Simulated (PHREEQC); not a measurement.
Solution (25 °C): 0.0023 mol HCl, 0.0069 mol Al2(SO4)3 and 0.03 mol Zn(NO3)2 per kg of water. Closed to the air; pH follows from the charge balance.

All values are PHREEQC results (ion-association model, phreeqc.dat), not measurements.

Give the saturation index SI = log(IAP/K) of Al(OH)3(a) (Al(OH)3), Gibbsite (Al(OH)3), before anything precipitates. Which could form?

Al(OH)3(a) -5.43; Gibbsite -2.74. All of them are undersaturated. (pH 2.81.)
